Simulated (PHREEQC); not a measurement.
PHREEQC input (ion-association model, phreeqc.dat):

```
SOLUTION 1
  temp 20
  units mol/kgw
  pH 7 charge
  Cl 0.0074
  Zn 0.0037
END
```

Output (species under 1e-10 mol/kgw left out):

```
Initial solution 1.

-----------------------------Solution composition------------------------------

	Elements           Molality       Moles

	Cl                7.400e-03   7.400e-03
	Zn                3.700e-03   3.700e-03

----------------------------Description of solution----------------------------

                                       pH  =   5.815      Charge balance
                                       pe  =   4.000
    Specific Conductance (µS/cm,  20°C)  = 765
                        Density (g/cm³)  =   0.99867
                               Volume (L)  =   1.00184
                        Activity of water  =   1.000
                 Ionic strength (mol/kgw)  =   1.102e-02
                       Mass of water (kg)  =   1.000e+00
                 Total alkalinity (eq/kg)  =   4.811e-18
                       Temperature (°C)  =  20.00
                  Electrical balance (eq)  =   1.144e-16
 Percent error, 100*(Cat-|An|)/(Cat+|An|)  =   0.00
                               Iterations  =   6
                                  Total H  = 1.110124e+02
                                  Total O  = 5.550622e+01

----------------------------Distribution of species----------------------------

                                               Log       Log       Log    mole V
   Species          Molality    Activity  Molality  Activity     Gamma  cm³/mol

   H+              1.681e-06   1.531e-06    -5.774    -5.815    -0.041      0.00
   OH-             4.986e-09   4.471e-09    -8.302    -8.350    -0.047     -4.25
   H2O             5.551e+01   9.998e-01     1.744    -0.000     0.000     18.05
Cl            7.400e-03
   Cl-             7.361e-03   6.606e-03    -2.133    -2.180    -0.047     17.97
   ZnCl+           3.815e-05   3.426e-05    -4.419    -4.465    -0.047    -19.17
   ZnOHCl          3.436e-07   3.445e-07    -6.464    -6.463     0.001     (0)
   ZnCl2           2.316e-07   2.322e-07    -6.635    -6.634     0.001    112.53
   ZnCl3-          1.859e-09   1.669e-09    -8.731    -8.777    -0.047     16.45
Zn            3.700e-03
   Zn+2            3.660e-03   2.411e-03    -2.437    -2.618    -0.181    -24.80
   ZnCl+           3.815e-05   3.426e-05    -4.419    -4.465    -0.047    -19.17
   ZnOH+           1.306e-06   1.174e-06    -5.884    -5.930    -0.046     (0)
   ZnOHCl          3.436e-07   3.445e-07    -6.464    -6.463     0.001     (0)
   ZnCl2           2.316e-07   2.322e-07    -6.635    -6.634     0.001    112.53
   Zn(OH)2         1.291e-08   1.295e-08    -7.889    -7.888     0.001     (0)
   ZnCl3-          1.859e-09   1.669e-09    -8.731    -8.777    -0.047     16.45

------------------------------Saturation indices-------------------------------

  Phase               SI** log IAP   log K(293 K,   1 atm)

  H2(g)           -19.67    -22.76   -3.09  H2
  H2O(g)           -1.63     -0.00    1.63  H2O
  O2(g)           -45.65    -48.51   -2.85  O2
  Zn(OH)2(e)       -2.49      9.01   11.50  Zn(OH)2

**For a gas, SI = log10(fugacity). Fugacity = pressure * phi / 1 atm.
  For ideal gases, phi = 1.
```

This is a speciation only: nothing precipitates in the calculation. Complexes and solids missing from the database can't appear. Rows of some solids may be left out of the saturation table. The pe isn't typed and stays at its default of 4, so the indices of metals, sulfur and redox gases mean little.
